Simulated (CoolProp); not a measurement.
A single-stage vapour-compression cycle with the fluid: evaporating at 228.15 K (dew point), condensing at 255.15 K (bubble point), superheat 0 K, subcooling 2 K, compressor efficiency 0.8, no pressure losses. The same conditions are run with several fluids, on thermodynamics alone (safety and materials aside).

Computed with CoolProp (reference Helmholtz-energy equation of state of each fluid (CH2F2 (R32): Tillner-Roth 1997; ethane: Bücker 2006; R125: Lemmon 2005; chlorine: Thol 2021; R1234yf: Lemmon 2022; propane: Lemmon 2009)).

```csv
fluid,cooling COP,pressure ratio,discharge temperature (K),refrigerating effect (kJ/kg),volumetric capacity (kJ/m³)
CH2F2 (R32),6.06,3.11,300.5,334,1360
ethane,5.79,2.28,275.7,349,4160
R125,6.05,3.09,264.1,134,1040
chlorine,6.06,3.21,323.9,270,622
R1234yf,6.15,3.37,263.7,159,475
propane,6.21,2.95,272.4,371,795
```
